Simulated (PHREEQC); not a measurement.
Solution A (0.0077 mol NaHCO3, 0.00011 mol NH3 and 0.0012 mol H2S per kg of water) is mixed with solution B (0.012 mol HF, 0.00024 mol NH4F, 0.0058 mol H2SiF6 and 9.6e-05 mol H3PO4 per kg of water) at 20 °C; shares are by mass of water, 1 kg in all. The system is closed to oxygen. No CO2 enters from the air. Only these solids could form: Quartz.

The series has 11 steps of share of solution B, from 0 to 1.

Computed with PHREEQC (ion-association model, phreeqc.dat).

Q: Which solids form, in which order, and at which step of the series does each first stand?

A: Quartz from share of solution B = 0.1 (pH 6.02), last present at share of solution B = 0.2.

Q: Between which two steps does the pH jump most, and from what to what?

A: Between share of solution B = 0.1 and 0.2: from 6.02 to 3.95.

SiF6-2 is the database's only silicon fluoride.
